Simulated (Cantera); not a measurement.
A Cantera script and its output.

```python
import numpy as np
import cantera as ct

gas = ct.Solution("gri30.yaml")
gas.TPX = 1275, 1000000, {'CH4': 1, 'O2': 3.77, 'N2': 14.2}
reactor = ct.IdealGasConstPressureReactor(gas, energy="on", clone=False)
net = ct.ReactorNet([reactor])
net.rtol, net.atol = 1e-08, 1e-16
show = ['CH4', 'O2', 'C2H6', 'H2O2', 'CH2CO']
times = np.geomspace(5e-06, 0.2, 14)

steps = ct.SolutionArray(gas, extra=["t"])
rows = []
print(f"{'t/s':>10s}{'T/K':>9s}{'P/Pa':>11s}" + "".join(f"{s:>11s}" for s in show))
for t in times:
    while net.time < t:
        t_next = net.step()
        steps.append(gas.state, t=t_next)
    rows.append([np.interp(t, steps.t, y) for y in (steps.T, steps.P, *steps(*show).X.T)])
    print(f"{t:10.3e}{rows[-1][0]:9.1f}{rows[-1][1]:11.4g}" + "".join(f"{x:11.3e}" for x in rows[-1][2:]))
rate = np.gradient(steps.T, steps.t)
print("integrator steps:", len(steps.t))
if steps.T.max() > steps.T[0] + 200:
    print(f"time of steepest temperature rise: {steps.t[rate.argmax()]:.4e} s")
gas.TPX = 1275, 1000000, {'CH4': 1, 'O2': 3.77, 'N2': 14.2}
gas.equilibrate("HP")
print(f"equilibrium (HP): T = {gas.T:.1f} K  " + "  ".join(f"{s} {gas[s].X[0]:.3e}" for s in show))
```

Output:

```
       t/s      T/K       P/Pa        CH4         O2       C2H6       H2O2      CH2CO
 5.000e-06   1275.0      1e+06  5.271e-02  1.987e-01  1.120e-11  1.343e-09  1.932e-20
 1.130e-05   1275.0      1e+06  5.271e-02  1.987e-01  1.418e-10  5.749e-09  1.532e-18
 2.553e-05   1275.0      1e+06  5.271e-02  1.987e-01  2.059e-09  2.075e-08  1.362e-16
 5.767e-05   1275.0      1e+06  5.271e-02  1.987e-01  3.991e-08  5.865e-08  1.761e-14
 1.303e-04   1275.0      1e+06  5.270e-02  1.987e-01  1.049e-06  1.275e-07  3.698e-12
 2.944e-04   1275.4      1e+06  5.262e-02  1.987e-01  1.486e-05  2.521e-07  4.090e-10
 6.653e-04   1277.6      1e+06  5.221e-02  1.984e-01  9.136e-05  8.553e-07  1.874e-08
 1.503e-03   2324.8      1e+06  4.898e-16  9.272e-02  1.419e-29  5.050e-07  8.279e-17
 3.396e-03   2344.3      1e+06  9.203e-20  9.185e-02  1.108e-36  4.868e-07  4.227e-22
 7.674e-03   2340.1      1e+06  8.724e-20  9.085e-02  1.001e-36  4.795e-07  3.868e-22
 1.734e-02   2333.6      1e+06  8.012e-20  8.927e-02  8.494e-37  4.681e-07  3.373e-22
 3.918e-02   2327.5      1e+06  7.376e-20  8.779e-02  7.270e-37  4.575e-07  2.962e-22
 8.852e-02   2325.4      1e+06  7.169e-20  8.728e-02  6.892e-37  4.540e-07  2.832e-22
 2.000e-01   2325.3      1e+06  7.158e-20  8.726e-02  6.873e-37  4.538e-07  2.825e-22
integrator steps: 1977
time of steepest temperature rise: 1.4839e-03 s
equilibrium (HP): T = 2325.3 K  CH4 1.080e-19  O2 8.726e-02  C2H6 1.147e-36  H2O2 4.538e-07  CH2CO 4.087e-22
```

Model: GRI-Mech 3.0 (53 species, 325 reactions), integrated in Cantera.
